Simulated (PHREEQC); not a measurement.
A solution holds 0.016 mol/kgw NaH2PO4, 6.2e-05 mol/kgw Na2SO4 and 0.00027 mol/kgw KCl, at 20 °C. Closed to the air; pH follows from the charge balance.

All values are PHREEQC results (ion-association model, phreeqc.dat), not measurements.

Each row changes one thing in this solution. No solid was allowed to form.

```
case                                        pH  ionic strength (mol/kgw)  SO4-2 (mol/kgw)  NaSO4- (mol/kgw)  HSO4- (mol/kgw)
----------------------------------------  ----  ------------------------  ---------------  ----------------  ---------------
as made                                   4.67                    0.0165          5.91e-5           2.80e-6          7.68e-8
NaH2PO4 left out                          7.08                  0.000456          6.19e-5           3.38e-8         4.15e-10
KCl replaced by KBr at the same molality  4.67                    0.0165          5.91e-5           2.80e-6          7.68e-8
diluted 10-fold with water                5.03                   0.00167          6.15e-6           4.03e-8          4.40e-9
NaH2PO4 from 0.016 to 0.0144 mol/kgw      4.68                    0.0149          5.93e-5           2.59e-6          7.60e-8
0.0067 mol/kgw TMAH added                 6.87                    0.0296          5.95e-5           2.46e-6         4.45e-10
KCl left out                              4.67                    0.0163          5.91e-5           2.82e-6          7.69e-8
```

(CH3)4N+ isn't in the database: it is added as a free cation with an ion size of 4 Å.
